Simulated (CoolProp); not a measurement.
The fluid at 275.92 K and 0.267 MPa expands adiabatically to 0.0222 MPa with isentropic efficiency 0.8. The same conditions are run with several fluids, on thermodynamics alone (safety and materials aside).

The numbers come from the reference Helmholtz-energy equation of state of each fluid (CH3F (R41): Lemmon 2006; CHF3 (R23): Penoncello 2003; C2F6 (R116): Lemmon 2006) in CoolProp.

```tsv
fluid	work (kJ/kg)	final temperature (K)	final density (kg/m³)
CH3F (R41)	99.7	?	?
CHF3 (R23)	?	?	?
C2F6 (R116)	?	?	?
```

Task: Some entries are withheld; supply them.

Result: 
- CH3F (R41), final temperature (K): 174.6
- CH3F (R41), final density (kg/m³): 0.529
- CHF3 (R23), work (kJ/kg): 51.2
- CHF3 (R23), final temperature (K): 192.1
- CHF3 (R23), final density (kg/m³): 0.982
- C2F6 (R116), work (kJ/kg): 29.1
- C2F6 (R116), final temperature (K): 231.5
- C2F6 (R116), final density (kg/m³): 1.60
